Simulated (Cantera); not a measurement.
A closed system holds: 1 mol CF4, 0.15 mol Si, at 1650 K and 18.8 Torr.

These are equilibrium values from Cantera (NASA tables, ideal gas, pure condensed phases), not measurements of a reactor. Candidate condensed phases: C, Si, SiC; 23 gas species. Gases not in the tables: C2F6 and larger saturated fluorocarbons. The numbers say what is thermodynamically allowed, not how fast it happens.

Base state: CF4 0.848, SiF4 0.150, CF2 0.00190, CF3 0.000363, F 0.000303 (mole fractions); condensed: C(graphite).

Problem. What changes in the equilibrium state with this change: temperature from 1650 K to 2323.15 K?

Solution. 
```csv
species,before,after
CF4,0.848,0.347
CF2,0.00190,0.303
F,0.000303,0.228
CF3,0.000363,0.0185
SiF4,0.150,0.101
CF,1.70e-7,0.00224
SiF3,2.62e-7,8.73e-5
C2F4,1.48e-7,1.13e-5
"C(graphite), mol",0.149,0
```
The tables' values for SiF3, C2F4 are old estimates; treat these amounts as uncertain.

Problem. What changes in the equilibrium state with this change: CF4 replaced by CCl4?

Solution. 
```json
[
 {"species": "Cl", "before": "0", "after": "0.567"},
 {"species": "Cl2", "before": "0", "after": "0.375"},
 {"species": "SiCl4", "before": "0", "after": "0.0580"},
 {"species": "CF4", "before": "0.848", "after": "0"},
 {"species": "SiF4", "before": "0.150", "after": "0"},
 {"species": "CF2", "before": "0.00190", "after": "0"},
 {"species": "CF3", "before": "0.000363", "after": "0"},
 {"species": "F", "before": "0.000303", "after": "0"},
 {"species": "SiCl3", "before": "0", "after": "0.000128"},
 {"species": "C2Cl2", "before": "0", "after": "1.63e-5"},
 {"species": "C(graphite), mol", "before": "0.149", "after": "1.000"}
]
```
The tables' values for SiCl3 are old estimates; treat these amounts as uncertain.
